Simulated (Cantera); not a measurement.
# Equilibrium for sublimation and decomposition of ceramics: SiO₂ + Si + N₂

Charge: 1 mol SiO₂, 0.02 mol Si, 9.4 mol N₂.

Cantera equilibrium calculation (NASA polynomials, part measured and part estimated; ideal gas, pure solids and liquids). Candidate condensed phases: Si, SiO₂, Si₂N₂O, Si₃N₄; 16 gas species. N₂ is the only nitrogen source here; it is nearly inert below about 1500 K, so the nitride shown seldom forms there in practice. Mutual solubility and eutectic melting of coexisting phases are not modelled. The tables hold silica as quartz up to 1696 K and as liquid above; real silica turns to tridymite and cristobalite and melts near 1996 K. Equilibrium is a limit: real reactors are often held back by kinetics, nucleation or transport.

Map the stable condensed phases over T = 1202, 1352, 1502, 1652, 1802, 1952, 2102, 2252, 2402, 2552 °C and P in Pa = 1, 7.2, 52, 370, 2700, 19000, 140000, 1000000.


```
T in °C \ P in Pa
               1     7.2      52     370    2700   19000  140000 1000000
   2552        A       A       A       A       A       A       B       B
   2402        A       A       A       A       A       A       B       B
   2252        A       A       A       A       A       B       B       B
   2102        A       A       A       A       B       B       B       B
   1952        A       A       A       B       B       B       B       B
   1802        A       A       B       B       B       B       B       B
   1652        A       B       B       B       B       B       B       C
   1502        B       B       B       B       B       B       C       C
   1352        B       B       B       B       B       C       C       C
   1202        B       B       B       C       C       C       C       C
```
A: gas only; B: SiO₂; C: SiO₂ + Si₂N₂O.
